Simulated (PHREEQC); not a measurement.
A made-up water analysis in mg/kgw, 20 °C, pH 7.72, pe 9.5:

```
constituent         mg/kgw
------------------  ------
Na                    2130
K                      261
Ca                     393
Mg                    14.9
Cl                    4270
S(6) as SO4           78.3
Alkalinity as HCO3  0.0616
Ba                    2.75
Br                    1.12
```

Cl is adjusted to close the charge balance.
Valence states are taken as typed.

Equilibrium calculation in PHREEQC: ion-association model, phreeqc.dat.

Question: The ionic strength comes out as 0.131 mol/kgw. What activity coefficients do Mg+2, Br-, Ca+2, NaSO4-, Ba+2 get?

Answer: Mg+2 0.38, Br- 0.73, Ca+2 0.36, NaSO4- 0.77, Ba+2 0.33.

Precipitation was switched off in this run. Examples of supersaturated solids here: Barite. Others may be too. Species that the database lacks are ignored.
